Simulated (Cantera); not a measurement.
A closed system holds: 1 mol CF4, 0.13 mol Si, equilibrated at 2623 K and 1.00 bar.

Method: chemical equilibrium by Gibbs-energy minimisation in Cantera with the NASA 1993 tables (ideal gas, pure condensed phases). Candidate condensed phases: C, Si, SiC; 23 gas species. The tables' values for SiF3, C2F4 are old estimates; treat these amounts as uncertain. Gases not in the tables: C2F6 and larger saturated fluorocarbons. Kinetics and transport are ignored.

Base state: CF4 0.509, CF2 0.241, F 0.113, SiF4 0.102, CF3 0.0334, CF 0.00199, SiF3 0.000161, C2F4 5.91e-5 (mole fractions); condensed: gas only.

Problem. What changes in the equilibrium state with this change: CF4 replaced by CHF3?

Solution. 
| species | before | after |
|---|---|---|
| HF | 0 | 0.575 |
| CF2 | 0.241 | 0.175 |
| CF4 | 0.509 | 0.101 |
| CF3 | 0.0334 | 0.0126 |
| F | 0.113 | 0.0591 |
| SiF4 | 0.102 | 0.0746 |
| H | 0 | 4.90e-5 |
| CHF3 | 0 | 3.73e-5 |
| C2F2 | 1.50e-5 | 2.88e-5 |
| C2F4 | 5.91e-5 | 3.11e-5 |
| SiF3 | 0.000161 | 0.000226 |
| C(graphite), mol | 0 | 0.495 |
Further candidate phases: C6H6, C7H8, C8H18.
